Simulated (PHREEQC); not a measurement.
Part of a PHREEQC output (ion-association model, wateq4f.dat) (species under 1e-09 mol/kgw left out):

```
Initial solution 1.

-----------------------------Solution composition------------------------------

	Elements           Molality       Moles

	Al                1.300e-01   1.300e-01
	C(4)              1.474e-03   1.474e-03  Equilibrium with CO2(g)
	Cl                4.378e-01   4.378e-01
	Cu(2)             4.200e-04   4.200e-04

----------------------------Description of solution----------------------------

                                       pH  =   1.459      Charge balance
                                       pe  =   4.000
                        Activity of water  =   0.990
                 Ionic strength (mol/kgw)  =   8.277e-01
                       Mass of water (kg)  =   1.000e+00
                 Total alkalinity (eq/kg)  =  -4.700e-02
                       Total CO2 (mol/kg)  =   1.474e-03
                       Temperature (°C)  =  55.00
                  Electrical balance (eq)  =   8.274e-13
 Percent error, 100*(Cat-|An|)/(Cat+|An|)  =   0.00
                               Iterations  =  15
                                  Total H  = 1.110596e+02
                                  Total O  = 5.550925e+01

----------------------------Distribution of species----------------------------

                                               Log       Log       Log    mole V
   Species          Molality    Activity  Molality  Activity     Gamma  cm³/mol

   H+              4.708e-02   3.477e-02    -1.327    -1.459    -0.132      0.00
   H2O             5.551e+01   9.895e-01     1.744    -0.005     0.000     18.28
Al            1.300e-01
   Al+3            1.299e-01   8.479e-03    -0.886    -2.072    -1.185     (0)
   AlOH+2          8.363e-05   1.505e-05    -4.078    -4.823    -0.745     (0)
   Al(OH)2+        4.622e-08   3.010e-08    -7.335    -7.521    -0.186     (0)
C(4)          1.474e-03
   CO2             1.474e-03   1.783e-03    -2.832    -2.749     0.083     (0)
   HCO3-           4.031e-08   2.625e-08    -7.395    -7.581    -0.186     (0)
Cl            4.378e-01
   Cl-             4.376e-01   2.601e-01    -0.359    -0.585    -0.226     (0)
   CuCl+           1.896e-04   1.137e-04    -3.722    -3.944    -0.222     (0)
   CuCl2           1.763e-05   2.133e-05    -4.754    -4.671     0.083     (0)
   CuCl3-          5.321e-08   3.192e-08    -7.274    -7.496    -0.222     (0)
Cu(2)         4.200e-04
   Cu+2            2.127e-04   4.276e-05    -3.672    -4.369    -0.697     (0)
   CuCl+           1.896e-04   1.137e-04    -3.722    -3.944    -0.222     (0)
   CuCl2           1.763e-05   2.133e-05    -4.754    -4.671     0.083     (0)
   CuCl3-          5.321e-08   3.192e-08    -7.274    -7.496    -0.222     (0)

------------------------------Saturation indices-------------------------------

  Phase               SI** log IAP   log K(328 K,   1 atm)

  Al(OH)3(a)       -6.73      2.29    9.02  Al(OH)3
  Atacamite       -11.05     -4.96    6.09  Cu2(OH)3Cl
  Azurite         -24.12    -22.44    1.68  Cu3(OH)2(CO3)2
  Boehmite         -4.40      2.30    6.70  AlOOH
  CO2(g)           -1.00     -2.75   -1.75  CO2
  Cu(OH)2          -9.08     -1.46    7.62  Cu(OH)2
  CuCO3           -11.02    -20.65   -9.63  CuCO3
  Diaspore         -2.93      2.30    5.23  AlOOH
  Gibbsite         -4.29      2.29    6.58  Al(OH)3
  H2(g)           -10.92    -14.19   -3.27  H2
  H2O(g)           -0.81     -0.00    0.80  H2O
  Malachite       -15.78    -11.95    3.83  Cu2(OH)2CO3
  Melanothallite   -8.44     -5.54    2.90  CuCl2
  O2(g)           -52.17    -55.22   -3.05  O2
  Tenorite         -8.05     -1.46    6.60  CuO

**For a gas, SI = log10(fugacity). Fugacity = pressure * phi / 1 atm.
  For ideal gases, phi = 1.
```

Task: What share of the Cu does its main species hold, and what mean charge does dissolved Cu carry?

Result: Cu+2 holds 51 % of the Cu; over all its species the charge per Cu is 1.46.

No solid was allowed to form. Caution: at this ionic strength the ion-association model is outside its range; a Pitzer model would be the better tool where its parameters exist. Away from 25 °C the constants follow the database's enthalpies or fits; those with neither stay at their 25 °C values. Rows of some solids may be left out of the saturation table. The pe isn't typed and stays at its default of 4, so the indices of metals, sulfur and redox gases mean little. Solids whose constants lack an enthalpy keep their 25 °C log K in the table.
